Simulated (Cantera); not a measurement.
Equilibrium for oxide etching and cleaning by halides: SiO2 + HF + H2

Feed: 1 mol SiO2, 3 mol HF, 3.9 mol H2.

Cantera equilibrium calculation (NASA polynomials, part measured and part estimated; ideal gas, pure solids and liquids). Candidate condensed phases: H2O, Si, SiO2; 38 gas species. The tables' values for SiF2, SiF3 are old estimates. The tables hold silica as quartz up to 1696 K and as liquid above; real silica turns to tridymite and cristobalite and melts near 1996 K. Equilibrium is a limit: real reactors are often held back by kinetics, nucleation or transport.

Stable condensed phases:

```
T in °C \ P in Pa
              1    6.8     46    320   2200  15000 100000
   1577       A      A      B      B      B      B      B
   1527       A      B      B      B      B      B      B
   1477       A      B      B      B      B      B      B
   1427       B      B      B      B      B      B      B
   1377       B      B      B      B      B      B      B
   1327       B      B      B      B      B      B      B
   1277       B      B      B      B      B      B      B
   1227       B      B      B      B      B      B      B
   1177       B      B      B      B      B      B      B
   1127       B      B      B      B      B      B      B
   1077       B      B      B      B      B      B      B
   1027       B      B      B      B      B      B      B
```

A: gas only; B: SiO2.
